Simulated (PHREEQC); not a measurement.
PHREEQC input (ion-association model, wateq4f.dat):

```
SOLUTION 1
  temp 24
  units mmol/kgw
  pH 7 charge
  B 1.94
  F 7.76
  Cu(2) 0.97
  S(6) 0.036
  Na 0.072
END
```

Output (species under 1e-10 mol/kgw left out):

```
Initial solution 1.

-----------------------------Solution composition------------------------------

	Elements           Molality       Moles

	B                 1.940e-03   1.940e-03
	Cu(2)             9.700e-04   9.700e-04
	F                 7.760e-03   7.760e-03
	Na                7.200e-05   7.200e-05
	S(6)              3.600e-05   3.600e-05

----------------------------Description of solution----------------------------

                                       pH  =   3.071      Charge balance
                                       pe  =   4.000
                        Activity of water  =   1.000
                 Ionic strength (mol/kgw)  =   3.859e-03
                       Mass of water (kg)  =   1.000e+00
                 Total alkalinity (eq/kg)  =  -5.820e-03
                       Temperature (°C)  =  24.00
                  Electrical balance (eq)  =   3.217e-15
 Percent error, 100*(Cat-|An|)/(Cat+|An|)  =   0.00
                               Iterations  =  11
                                  Total H  = 1.110184e+02
                                  Total O  = 5.550935e+01

----------------------------Distribution of species----------------------------

                                               Log       Log       Log    mole V
   Species          Molality    Activity  Molality  Activity     Gamma  cm³/mol

   H+              9.034e-04   8.495e-04    -3.044    -3.071    -0.027      0.00
   H2O             5.551e+01   9.999e-01     1.744    -0.000     0.000     18.06
B             1.940e-03
   H3BO3           8.880e-04   8.888e-04    -3.052    -3.051     0.000     (0)
   BF4-            8.158e-04   7.612e-04    -3.088    -3.119    -0.030     (0)
   BF3OH-          1.434e-04   1.338e-04    -3.843    -3.873    -0.030     (0)
   BF2(OH)2-       9.212e-05   8.596e-05    -4.036    -4.066    -0.030     (0)
   BF(OH)3-        6.158e-07   5.746e-07    -6.211    -6.241    -0.030     (0)
   H2BO3-          6.336e-10   5.912e-10    -9.198    -9.228    -0.030     (0)
Cu(2)         9.700e-04
   Cu+2            9.435e-04   7.278e-04    -3.025    -3.138    -0.113     (0)
   CuF+            2.303e-05   2.154e-05    -4.638    -4.667    -0.029     (0)
   CuSO4           3.453e-06   3.456e-06    -5.462    -5.461     0.000     (0)
   CuOH+           9.164e-09   8.567e-09    -8.038    -8.067    -0.029     (0)
F             7.760e-03
   HF              2.052e-03   2.053e-03    -2.688    -2.688     0.000     (0)
   F-              1.757e-03   1.641e-03    -2.755    -2.785    -0.030     (0)
   BF4-            8.158e-04   7.612e-04    -3.088    -3.119    -0.030     (0)
   BF3OH-          1.434e-04   1.338e-04    -3.843    -3.873    -0.030     (0)
   BF2(OH)2-       9.212e-05   8.596e-05    -4.036    -4.066    -0.030     (0)
   CuF+            2.303e-05   2.154e-05    -4.638    -4.667    -0.029     (0)
   HF2-            1.373e-05   1.283e-05    -4.862    -4.892    -0.030     (0)
   H2F2            1.138e-05   1.139e-05    -4.944    -4.943     0.000     (0)
   BF(OH)3-        6.158e-07   5.746e-07    -6.211    -6.241    -0.030     (0)
   NaF             6.349e-08   6.355e-08    -7.197    -7.197     0.000     (0)
Na            7.200e-05
   Na+             7.193e-05   6.729e-05    -4.143    -4.172    -0.029     (0)
   NaF             6.349e-08   6.355e-08    -7.197    -7.197     0.000     (0)
   NaSO4-          8.380e-09   7.848e-09    -8.077    -8.105    -0.028     (0)
S(6)          3.600e-05
   SO4-2           3.052e-05   2.342e-05    -4.515    -4.630    -0.115     (0)
   CuSO4           3.453e-06   3.456e-06    -5.462    -5.461     0.000     (0)
   HSO4-           2.023e-06   1.892e-06    -5.694    -5.723    -0.029     (0)
   NaSO4-          8.380e-09   7.848e-09    -8.077    -8.105    -0.028     (0)

------------------------------Saturation indices-------------------------------

  Phase               SI** log IAP   log K(297 K,   1 atm)

  Antlerite       -10.05     -1.76    8.29  Cu3(OH)4SO4
  Brochantite     -14.10      1.24   15.34  Cu4(OH)6SO4
  Chalcanthite     -5.13     -7.77   -2.64  CuSO4:5H2O
  Cu(OH)2          -5.67      3.00    8.68  Cu(OH)2
  CuF2             -8.12     -8.71   -0.59  CuF2
  CuF2:2H2O        -4.17     -8.71   -4.54  CuF2:2H2O
  CuOCuSO4        -16.38     -4.76   11.62  CuO:CuSO4
  CuSO4           -10.82     -7.77    3.05  CuSO4
  H2(g)           -14.14    -17.29   -3.15  H2
  H2O(g)           -1.54     -0.00    1.54  H2O
  Langite         -15.65      1.24   16.89  Cu4(OH)6SO4:H2O
  Mirabilite      -11.81    -12.98   -1.16  Na2SO4:10H2O
  O2(g)           -55.24    -58.13   -2.89  O2
  Tenorite         -4.65      3.00    7.66  CuO
  Thenardite      -12.80    -12.97   -0.18  Na2SO4

**For a gas, SI = log10(fugacity). Fugacity = pressure * phi / 1 atm.
  For ideal gases, phi = 1.
```

Precipitation was switched off in this run. Species that the database lacks are ignored. Real BF4- forms and hydrolyses slowly; the run takes it at equilibrium. Rows of some solids may be left out of the saturation table. The pe isn't typed and stays at its default of 4, so the indices of metals, sulfur and redox gases mean little.
